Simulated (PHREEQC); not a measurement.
Part of a PHREEQC output (ion-association model, wateq4f.dat) (species under 1e-09 mol/kgw left out):

```
Initial solution 1.

-----------------------------Solution composition------------------------------

	Elements           Molality       Moles

	As(3)             2.300e-04   2.300e-04
	C(4)              2.280e-02   2.280e-02
	Na                5.503e-02   5.503e-02
	S(-2)             2.700e-02   2.700e-02

----------------------------Description of solution----------------------------

                                       pH  =   9.423      Charge balance
                                       pe  =   4.000
                        Activity of water  =   0.998
                 Ionic strength (mol/kgw)  =   5.681e-02
                       Mass of water (kg)  =   1.000e+00
                 Total alkalinity (eq/kg)  =   5.503e-02
                       Total CO2 (mol/kg)  =   2.280e-02
                       Temperature (°C)  =  25.00
                  Electrical balance (eq)  =  -2.998e-17
 Percent error, 100*(Cat-|An|)/(Cat+|An|)  =  -0.00
                               Iterations  =  10
                                  Total H  = 1.110568e+02
                                  Total O  = 5.557487e+01

----------------------------Distribution of species----------------------------

                                               Log       Log       Log    mole V
   Species          Molality    Activity  Molality  Activity     Gamma  cm³/mol

   OH-             3.294e-05   2.644e-05    -4.482    -4.578    -0.095     (0)
   H2O             5.551e+01   9.983e-01     1.744    -0.001     0.000     18.07
As(3)         2.300e-04
   AsS(OH)(HS)-    2.300e-04   1.881e-04    -3.638    -3.726    -0.087     (0)
   H2AsO3-         2.319e-09   1.887e-09    -8.635    -8.724    -0.089     (0)
C(4)          2.280e-02
   HCO3-           1.696e-02   1.393e-02    -1.771    -1.856    -0.085     (0)
   CO3-2           3.798e-03   1.729e-03    -2.420    -2.762    -0.342     (0)
   NaCO3-          1.695e-03   1.392e-03    -2.771    -2.856    -0.085     (0)
   NaHCO3          3.344e-04   3.388e-04    -3.476    -3.470     0.006     (0)
   CO2             1.170e-05   1.186e-05    -4.932    -4.926     0.006     (0)
Na            5.503e-02
   Na+             5.300e-02   4.325e-02    -1.276    -1.364    -0.088     (0)
   NaCO3-          1.695e-03   1.392e-03    -2.771    -2.856    -0.085     (0)
   NaHCO3          3.344e-04   3.388e-04    -3.476    -3.470     0.006     (0)
S(-2)         2.700e-02
   HS-             2.646e-02   2.124e-02    -1.577    -1.673    -0.095     (0)
   AsS(OH)(HS)-    2.300e-04   1.881e-04    -3.638    -3.726    -0.087     (0)
   H2S             6.926e-05   7.017e-05    -4.160    -4.154     0.006     (0)
   S-2             1.518e-05   6.787e-06    -4.819    -5.168    -0.349     (0)

------------------------------Saturation indices-------------------------------

  Phase               SI** log IAP   log K(298 K,   1 atm)

  Arsenolite      -16.61    -17.99   -1.38  As2O3
  As2S3(am)        -6.38    -51.28  -44.90  As2S3
  As_native       -36.73    -49.26  -12.53  As
  Claudetite      -16.65    -17.99   -1.34  As2O3
  CO2(g)           -3.46     -4.93   -1.47  CO2
  H2(g)           -26.85    -30.00   -3.15  H2
  H2O(g)           -1.51     -0.00    1.51  H2O
  H2S(g)           -3.16     -4.15   -1.00  H2S
  Nahcolite        -2.67     -3.22   -0.55  NaHCO3
  Natron           -4.19     -5.50   -1.31  Na2CO3:10H2O
  O2(g)           -29.50    -32.39   -2.89  O2
  Orpiment         -4.98    -51.28  -46.30  As2S3
  Realgar         -13.57    -33.51  -19.94  AsS
  Sulfur           17.86      2.83  -15.03  S
  Thermonatrite    -5.62     -5.49    0.12  Na2CO3:H2O
  Trona            -7.92     -8.71   -0.80  NaHCO3:Na2CO3:2H2O

**For a gas, SI = log10(fugacity). Fugacity = pressure * phi / 1 atm.
  For ideal gases, phi = 1.
```

### Question
What share of the S does its main species hold, and what mean charge does dissolved S carry?

### Answer
HS- holds 98 % of the S; over all its species the charge per S is -0.99.

This is a speciation only: nothing precipitates in the calculation. Species that the database lacks are ignored. The polysulfide entries of wateq4f.dat were taken out for this run. Rows of some solids may be left out of the saturation table. The pe isn't typed and stays at its default of 4, so the indices of metals, sulfur and redox gases mean little.
